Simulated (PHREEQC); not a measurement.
Solution A (0.024 mol/kgw KH2PO4) is mixed with solution B (0.43 mmol/kgw H2S, 0.71 mmol/kgw NaHCO3 and 0.062 mmol/kgw CdCl2) at 20 °C; shares are by mass of water, 1 kg in all. The system is closed to oxygen. The system is closed to CO2. The run lets Cd(OH)2, Otavite, Cd3(PO4)2, CdOHCl, Greenockite, Halite, Nahcolite, Natron precipitate or redissolve, and no other solid.

The numbers come from PHREEQC with the ion-association model, wateq4f.dat.

Question: Predict pH at share of solution B = 0.3, 0.4, 0.5, 0.6, 0.7.

Answer: 
```tsv
share of solution B	pH
0.3	5.10
0.4	5.26
0.5	5.41
0.6	5.57
0.7	5.74
```

The polysulfide entries of wateq4f.dat were taken out for this run. H3PO4, which wateq4f.dat lacks, is added to it with the constant of phreeqc.dat. The database has no phosphate complexes of Cd.
